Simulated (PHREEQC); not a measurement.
PHREEQC input (ion-association model, phreeqc.dat):

```
SOLUTION 1
  temp 10
  units mmol/kgw
  pH 7 charge
END
USE solution 1
INCREMENTAL_REACTIONS true
KINETICS 1
  Quartz
    -formula SiO2
    -m0 0.17
    -parms 0.94 1
  -steps 6.25e+06 6.25e+06 6.25e+06 6.25e+06 6.25e+06 6.25e+06 6.25e+06 6.25e+06 6.25e+06 6.25e+06 6.25e+06 6.25e+06 6.25e+06 6.25e+06 6.25e+06 6.25e+06
  -cvode true
EQUILIBRIUM_PHASES 1
  CO2(g) -1.5 10
  O2(g) -0.68 10
SELECTED_OUTPUT 1
  -reset false
  -pH true
  -pe true
  -ionic_strength true
  -water true
  -kinetic_reactants Quartz
  -totals C Si C(-4) C(4)
  -molalities H+ H4SiO4 CO3-2 OH- O2 HCO3- CO2 (CO2)2 H3SiO4- H2SiO4-2
  -saturation_indices Quartz
PRINT
  -reset false
END
```

Selected output (columns that matter, 16 of 16 rows; time (s) added in front):

```
time (s)	Si	m_H4SiO4	si_Quartz	dk_Quartz
6.25e+06	2.9662e-09	2.9662e-09	-4.3148	-2.9662e-09
1.25e+07	5.9322e-09	5.9322e-09	-4.0138	-2.966e-09
1.875e+07	8.8981e-09	8.8981e-09	-3.8377	-2.9659e-09
2.5e+07	1.1864e-08	1.1864e-08	-3.7128	-2.9657e-09
3.125e+07	1.4829e-08	1.4829e-08	-3.6159	-2.9656e-09
3.75e+07	1.7795e-08	1.7795e-08	-3.5367	-2.9655e-09
4.375e+07	2.076e-08	2.076e-08	-3.4697	-2.9653e-09
5e+07	2.3725e-08	2.3725e-08	-3.4118	-2.9652e-09
5.625e+07	2.669e-08	2.669e-08	-3.3606	-2.965e-09
6.25e+07	2.9655e-08	2.9655e-08	-3.3149	-2.9649e-09
6.875e+07	3.262e-08	3.262e-08	-3.2735	-2.9647e-09
7.5e+07	3.5585e-08	3.5584e-08	-3.2357	-2.9646e-09
8.125e+07	3.8549e-08	3.8549e-08	-3.201	-2.9644e-09
8.75e+07	4.1513e-08	4.1513e-08	-3.1688	-2.9643e-09
9.375e+07	4.4478e-08	4.4477e-08	-3.1388	-2.9642e-09
1e+08	4.7442e-08	4.7441e-08	-3.1108	-2.964e-09
```

Away from 25 °C the constants follow the database's enthalpies or fits; those with neither stay at their 25 °C values.
